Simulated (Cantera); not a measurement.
An adiabatic, constant-pressure homogeneous reactor starts with C₂H₄ : O₂ : N₂ = 1 : 2.73 : 10.3 (molar parts), equivalence ratio 1.1, at 1625 K and 263 Torr. Integrator tolerance rtol = 1e-08.

Detailed kinetics in Cantera: GRI-Mech 3.0 (53 species, 325 reactions). GRI-Mech 3.0 was tuned for natural gas; its chemistry of ethylene as a main component is partial and can be far from experiment.

Problem. What does this change do: initial temperature 1625 to 1450 K?

Solution. 
```json
[
 {"quantity": "time of steepest temperature rise", "before": "59.2 µs", "after": "0.112 ms"},
 {"quantity": "temperature at 0.300 s", "before": "2784 K", "after": "2734 K"},
 {"quantity": "equilibrium temperature", "before": "2784 K", "after": "2734 K"},
 {"quantity": "x(C₂H₄) at 0.300 s", "before": "<1e-12 (gas-phase equilibrium <1e-12)", "after": "<1e-12 (gas-phase equilibrium <1e-12)"},
 {"quantity": "x(O₂) at 0.300 s", "before": "0.0214 (gas-phase equilibrium 0.0214)", "after": "0.0196 (gas-phase equilibrium 0.0196)"},
 {"quantity": "x(H₂) at 0.300 s", "before": "0.0213 (gas-phase equilibrium 0.0213)", "after": "0.0195 (gas-phase equilibrium 0.0195)"},
 {"quantity": "x(CO) at 0.300 s", "before": "0.0818 (gas-phase equilibrium 0.0818)", "after": "0.0771 (gas-phase equilibrium 0.0771)"},
 {"quantity": "x(CH₂) at 0.300 s", "before": "<1e-12 (gas-phase equilibrium <1e-12)", "after": "<1e-12 (gas-phase equilibrium <1e-12)"},
 {"quantity": "x(NO) at 0.300 s", "before": "0.0106 (gas-phase equilibrium 0.0106)", "after": "0.00951 (gas-phase equilibrium 0.00951)"}
]
```

Problem. What does this change do: initial temperature 1625 to 1600 K?

Solution. 
```tsv
quantity	before	after
time of steepest temperature rise	59.2 µs	64.2 µs
temperature at 0.300 s	2784 K	2777 K
equilibrium temperature	2784 K	2777 K
x(C₂H₄) at 0.300 s	<1e-12 (gas-phase equilibrium <1e-12)	<1e-12 (gas-phase equilibrium <1e-12)
x(O₂) at 0.300 s	0.0214 (gas-phase equilibrium 0.0214)	0.0211 (gas-phase equilibrium 0.0211)
x(H₂) at 0.300 s	0.0213 (gas-phase equilibrium 0.0213)	0.0210 (gas-phase equilibrium 0.0210)
x(CO) at 0.300 s	0.0818 (gas-phase equilibrium 0.0818)	0.0811 (gas-phase equilibrium 0.0811)
x(CH₂) at 0.300 s	<1e-12 (gas-phase equilibrium <1e-12)	<1e-12 (gas-phase equilibrium <1e-12)
x(NO) at 0.300 s	0.0106 (gas-phase equilibrium 0.0106)	0.0105 (gas-phase equilibrium 0.0105)
```
